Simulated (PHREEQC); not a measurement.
Consider water at 25 °C with 160 mmol/kgw (NH4)2HPO4 and 13 mmol/kgw RbCl. It is in equilibrium with CO2 at log p = -1 (atm). Otherwise closed; pH follows from the charge balance.

Equilibrium calculation in PHREEQC: ion-association model, wateq4f.dat.

Question: The ionic strength comes out as 0.453 mol/kgw. What activity coefficients do Rb+, H2PO4-, NH4+, CO3-2, HPO4-2 get?

Answer: Rb+ 0.73, H2PO4- 0.70, NH4+ 0.73, CO3-2 0.24, HPO4-2 0.22.

This is a speciation only: nothing precipitates in the calculation. Species that the database lacks are ignored. Carbamate, which ammonia and carbonate form, is missing from the database. H3PO4, which wateq4f.dat lacks, is added to it with the constant of phreeqc.dat.
